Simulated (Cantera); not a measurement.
Input: 1 mol SiO2, 68 mol HCl, 1.3 mol N2.

These are equilibrium values from Cantera (NASA tables, ideal gas, pure condensed phases), not measurements of a reactor. Candidate condensed phases: H2O, NH4Cl, Si, SiO2, Si2N2O, Si3N4; 47 gas species. The tables' values for SiCl3 are old estimates. The tables hold silica as quartz up to 1696 K and as liquid above; real silica turns to tridymite and cristobalite and melts near 1996 K. Rates play no part.

Stable condensed phases, one row left out:

```
T in K \ P in Pa
              1    6.8     46    320   2200  15000 100000
   1898       A      A      A      B      B      B      B
   1698       A      B      B      B      B      B      B
   1598       B      B      B      B      B      B      B
   1498       B      B      B      B      B      B      B
   1398       B      B      B      B      B      B      B
   1298       B      B      B      B      B      B      B
   1198       B      B      B      B      B      B      B
   1098       B      B      B      B      B      B      B
```

A: gas only; B: SiO2.

Problem. Give the row for 1798 K.

Solution. 1: gas only; 6.8: gas only; 46: SiO2; 320: SiO2; 2200: SiO2; 15000: SiO2; 100000: SiO2.
